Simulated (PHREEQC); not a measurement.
Dissolve 18 mmol/kgw HF, 7.2 mmol/kgw NH4F and 0.62 mmol/kgw H2SiF6 at 25 °C. Closed to the air; pH follows from the charge balance.

Equilibrium calculation in PHREEQC: ion-association model, phreeqc.dat.

Task: Give the saturation index SI = log(IAP/K) of Quartz (SiO2), Chalcedony (SiO2), before anything precipitates. Which could form?

Result: Quartz -5.43; Chalcedony -5.86. All of them are undersaturated. (pH 2.77.)

SiF6-2 is the database's only silicon fluoride.

A positive SI says that a solid can form, not how fast.
